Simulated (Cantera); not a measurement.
Ignition delay

Mixture: 5.49 % C2H4, 19.8 % O2, 74.7 % N2, at 0.355 atm, adiabatic and at constant pressure. Ignition delay is the time to a rise of 400 K.

Computed with Cantera and GRI-Mech 3.0 (53 species, 325 reactions). GRI-Mech 3.0 was tuned for natural gas; its chemistry of ethylene as a main component is partial and can be far from experiment. Where the delays flatten at high temperature, the 400 K rule measures the pace of heat release, not the induction time.

```
T0 (K)  delay (ms)
------  ----------
1248         0.348
1323         0.208
1398         0.139
1473         0.100
1548        0.0751
1623        0.0583
1698        0.0464
1773        0.0377
```

| Quantity | Result |
|---|---|
| apparent activation energy between 1623 and 1773 K | 70 kJ/mol |
